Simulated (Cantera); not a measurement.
A perfectly stirred reactor is fed with C2H4 : O2 : N2 = 0.025 : 0.035 : 1 (molar parts), equivalence ratio 2.1, at 750 Torr; it is held at 1423 K, and followed from long to short residence time.

Model: GRI-Mech 3.0 (53 species, 325 reactions), integrated in Cantera. GRI-Mech 3.0 was tuned for natural gas; its chemistry of ethylene as a main component is partial and can be far from experiment. The temperature is held fixed by assumption; the heat of reaction is taken as removed at once.

Problem. Predict: x(C2H4) at τ = 0.330 s; x(O2) at τ = 0.330 s; x(C2H6) at τ = 0.330 s; x(CH2O) at τ = 0.330 s; x(HO2) at τ = 0.330 s; x(C2H4) at τ = 28.0 ms; x(O2) at τ = 28.0 ms; x(C2H6) at τ = 28.0 ms; x(CH2O) at τ = 28.0 ms; x(HO2) at τ = 28.0 ms.

Solution. 
```json
{
  "x(C2H4) at τ = 0.330 s": "0.000358",
  "x(O2) at τ = 0.330 s": "0.000716",
  "x(C2H6) at τ = 0.330 s": "1.34e-5",
  "x(CH2O) at τ = 0.330 s": "2.89e-6",
  "x(HO2) at τ = 0.330 s": "1.53e-7",
  "x(C2H4) at τ = 28.0 ms": "0.000960",
  "x(O2) at τ = 28.0 ms": "0.00205",
  "x(C2H6) at τ = 28.0 ms": "3.13e-5",
  "x(CH2O) at τ = 28.0 ms": "1.23e-5",
  "x(HO2) at τ = 28.0 ms": "7.37e-7"
}
```
